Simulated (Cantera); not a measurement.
Input: 1 mol Si3N4, 0.19 mol CO2, 2.5 mol N2, 0.026 mol O2, at 100 Torr.

Cantera equilibrium calculation (NASA polynomials, part measured and part estimated; ideal gas, pure solids and liquids). Candidate condensed phases: C, Si, SiC, SiO2, Si2N2O, Si3N4; 34 gas species. Mutual solubility and eutectic melting of coexisting phases are not modelled. Equilibrium is a limit: real reactors are often held back by kinetics, nucleation or transport.

Over these rows the condensed part is C(graphite) + Si2N2O(s) + Si3N4(s). Partial pressures as log10 of bar:

```json
[
 {"T (K)": "1273", "1000/T (1/K)": "0.7855", "log p CO": "-6.38", "log p N2": "-0.88"},
 {"T (K)": "1323", "1000/T (1/K)": "0.7559", "log p CO": "?", "log p N2": "-0.88"},
 {"T (K)": "1373", "1000/T (1/K)": "0.7283", "log p CO": "-5.40", "log p N2": "-0.88"},
 {"T (K)": "1423", "1000/T (1/K)": "0.7027", "log p CO": "-4.96", "log p N2": "-0.88"},
 {"T (K)": "1473", "1000/T (1/K)": "0.6789", "log p CO": "-4.55", "log p N2": "-0.88"},
 {"T (K)": "1523", "1000/T (1/K)": "0.6566", "log p CO": "-4.17", "log p N2": "-0.88"}
]
```

Question: Fit log p(CO) = a + b·(1000/T) to the five rows, give the apparent enthalpy, and predict the row at 1323 K.

Answer: Means: 1000/T = 0.7104, log p = -5.092. Sxy = -0.169935, Sxx = 0.0099064, so b = -17.15 and a = -5.092 − (-17.15)×0.7104 = 7.09.
Apparent enthalpy: −19.145 × (-17.15) = 328 kJ/mol. With the condensed phases at unit activity, C(graphite) + Si2N2O(s) + 1/3 N2(g) = CO(g) + 2/3 Si3N4(s) links this pressure to the main gases: over the six rows their terms move log p by +0.00 in all, so the slope is close to that reaction's ΔH°. The five rows lie within 0.01 of the line.
Prediction at 1323 K: 7.09 + (-17.15)×0.7559 = -5.87. The computed value is -5.87, 0.00 from the line.
